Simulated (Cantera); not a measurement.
What does this Cantera script print?

```python
import numpy as np
import cantera as ct

gas_names = [...]  # 118 gases of nasa_gas.yaml made of C, Cl, F, H
cond_names = """
    C(gr) C6H6(L) C7H8(L) C8H18(L),n-octa
""".split()


# ... load() reads the species with a 1 bar reference pressure and builds the phases ...
atoms = {
    'c-C4F8': {'C': 4, 'F': 8},
    'HCl': {'H': 1, 'CL': 1},
}
top_T = {'C(gr)': 4500}  # K; cautious upper limits of use, not melting points


# ... equilibrate(T, P, feed) seeds the gas with the atoms and calls Mixture.equilibrate('TP', solver="vcs", rtol=1e-11, max_steps=5000) ...
results = []
feed = {'c-C4F8': 1, 'HCl': 0.26}  # mol
T = 2150  # K
P = 10  # Pa
mix = equilibrate(T, P, feed)
results.append((T, P, feed, dict(zip(mix.species_names, mix.species_moles))))
print(gas.report(threshold=1e-06))
for i in range(1, mix.n_phases):
    print(f"{mix.phase(i).name:16s} {mix.phase_moles(i):12.5e} mol")
```

Result:

```
       temperature   2150 K
          pressure   10 Pa
           density   1.3216e-05 kg/m^3
  mean mol. weight   23.624 kg/kmol
   phase of matter   gas

                          1 kg             1 kmol
                     ---------------   ---------------
          enthalpy        3.5557e+06           8.4e+07  J
   internal energy         2.799e+06        6.6124e+07  J
           entropy             12852        3.0361e+05  J/K
    Gibbs function       -2.4075e+07       -5.6876e+08  J
 heat capacity c_p            1105.9             26126  J/K
 heat capacity c_v            753.95             17811  J/K

                      mass frac. Y      mole frac. X     chem. pot. / RT
                     ---------------   ---------------   ---------------
                 C         3.125e-06        6.1466e-06           -2.9219
                CF         0.0096456         0.0073484           -29.941
               CF2           0.26009           0.12287           -56.961
               CF3         0.0014118        0.00048332            -83.98
               CF4         0.0045109         0.0012109              -111
              C2F2        6.3175e-06        2.4065e-06           -59.882
                C3        1.3064e-05        8.5651e-06           -8.7657
                CL          0.053246          0.035484           -28.628
               CLF        7.2735e-06        3.1558e-06           -55.648
                 F           0.64102            0.7971           -27.019
                 H        2.4484e-07        5.7382e-06           -25.667
               HCL        2.4145e-06        1.5646e-06           -54.295
                HF          0.030048          0.035482           -52.686
     [ +105 minor]        1.4658e-06        1.0309e-06

C(gr)             3.03331e+00 mol
```

Cantera equilibrium calculation (NASA polynomials, part measured and part estimated; ideal gas, pure solids and liquids). The feed counts by its element totals alone. Gases not in the tables: C2F6 and larger saturated fluorocarbons.
